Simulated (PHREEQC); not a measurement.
PHREEQC input (ion-association model, phreeqc.dat):

```
SOLUTION 1
  temp 31
  units mol/kgw
  pH 7 charge
  N(5) 0.14
  Cu(2) 0.07
  S(6) 0.051
  Cl 0.15
  K 0.15
END
```

Output (species under 1e-12 mol/kgw left out):

```
Initial solution 1.

-----------------------------Solution composition------------------------------

	Elements           Molality       Moles

	Cl                1.500e-01   1.500e-01
	Cu(2)             7.000e-02   7.000e-02
	K                 1.500e-01   1.500e-01
	N(5)              1.400e-01   1.400e-01
	S(6)              5.100e-02   5.100e-02

----------------------------Description of solution----------------------------

                                       pH  =   1.234      Charge balance
                                       pe  =   4.000
    Specific Conductance (µS/cm,  31°C)  = 54361
                        Density (g/cm³)  =   1.01588
                               Volume (L)  =   1.01323
                        Activity of water  =   0.989
                 Ionic strength (mol/kgw)  =   4.063e-01
                       Mass of water (kg)  =   1.000e+00
                 Total alkalinity (eq/kg)  =  -1.020e-01
                       Temperature (°C)  =  31.00
                  Electrical balance (eq)  =   8.951e-16
 Percent error, 100*(Cat-|An|)/(Cat+|An|)  =   0.00
                               Iterations  =  11
                                  Total H  = 1.111144e+02
                                  Total O  = 5.613022e+01

----------------------------Distribution of species----------------------------

                                               Log       Log       Log    mole V
   Species          Molality    Activity  Molality  Activity     Gamma  cm³/mol

   H+              7.572e-02   5.828e-02    -1.121    -1.234    -0.114      0.00
   H2O             5.551e+01   9.895e-01     1.744    -0.005     0.000     18.10
Cl            1.500e-01
   Cl-             1.423e-01   9.410e-02    -0.847    -1.026    -0.180     18.78
   CuCl+           7.260e-03   4.813e-03    -2.139    -2.318    -0.179      0.12
   CuCl2           2.360e-04   2.592e-04    -3.627    -3.586     0.041     37.41
   CuCl3-          1.449e-07   9.604e-08    -6.839    -7.018    -0.179     (0)
   CuCl4-2         2.271e-10   5.190e-11    -9.644   -10.285    -0.641     (0)
Cu(2)         7.000e-02
   Cu+2            5.436e-02   1.425e-02    -1.265    -1.846    -0.581    -25.54
   CuSO4           8.148e-03   8.947e-03    -2.089    -2.048     0.041     13.78
   CuCl+           7.260e-03   4.813e-03    -2.139    -2.318    -0.179      0.12
   CuCl2           2.360e-04   2.592e-04    -3.627    -3.586     0.041     37.41
   CuCl3-          1.449e-07   9.604e-08    -6.839    -7.018    -0.179     (0)
   CuOH+           3.649e-09   2.419e-09    -8.438    -8.616    -0.179     (0)
   CuCl4-2         2.271e-10   5.190e-11    -9.644   -10.285    -0.641     (0)
   Cu2(OH)2+2      1.634e-11   4.591e-12   -10.787   -11.338    -0.551     (0)
K             1.500e-01
   K+              1.468e-01   9.629e-02    -0.833    -1.016    -0.183      9.68
   KSO4-           3.156e-03   2.214e-03    -2.501    -2.655    -0.154     34.83
N(5)          1.400e-01
   NO3-            1.400e-01   8.802e-02    -0.854    -1.055    -0.202     30.62
S(6)          5.100e-02
   HSO4-           2.628e-02   1.913e-02    -1.580    -1.718    -0.138     41.19
   SO4-2           1.342e-02   2.953e-03    -1.872    -2.530    -0.657     17.58
   CuSO4           8.148e-03   8.947e-03    -2.089    -2.048     0.041     13.78
   KSO4-           3.156e-03   2.214e-03    -2.501    -2.655    -0.154     34.83

------------------------------Saturation indices-------------------------------

  Phase               SI** log IAP   log K(304 K,   1 atm)

  H2(g)           -10.53    -13.64   -3.11  H2
  H2O(g)           -1.36     -0.00    1.35  H2O
  O2(g)           -60.27    -63.20   -2.93  O2
  Sylvite          -2.97     -2.04    0.93  KCl

**For a gas, SI = log10(fugacity). Fugacity = pressure * phi / 1 atm.
  For ideal gases, phi = 1.
```

This is a speciation only: nothing precipitates in the calculation. Rows of some solids may be left out of the saturation table. The pe isn't typed and stays at its default of 4, so the indices of metals, sulfur and redox gases mean little.
